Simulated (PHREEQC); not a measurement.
Dissolve 0.006 mol K2SiO3 and 0.0066 mol MgSO4 per kg of water at 25 °C. Closed to the air; pH follows from the charge balance.

The numbers come from PHREEQC with the Pitzer model, pitzer.dat.

```json
[
 {"quantity": "pH", "before": "11.55", "after": "10.75"},
 {"quantity": "Mg+2 (mol/kgw)", "before": "0.00511", "after": "0.000617"},
 {"quantity": "MgOH+ (mol/kgw)", "before": "0.00149", "after": "4.32e-5"},
 {"quantity": "SI of Brucite (Mg(OH)2)", "before": "+3.34", "after": "+1.06"},
 {"quantity": "SI of Epsomite (MgSO4:7H2O)", "before": "-3.34", "after": "-4.80"}
]
```

Question: Which change was made?
(A) K2SiO3 left out
(B) diluted 10-fold with water
(C) MgSO4 from 0.0066 to 0.033 mol/kgw
(D) diluted 100-fold with water
(E) K2SiO3 replaced by K2SO4 at the same molality

Answer: B, diluted 10-fold with water

No solid was allowed to form. Some of these states are supersaturated (in Brucite, for instance).
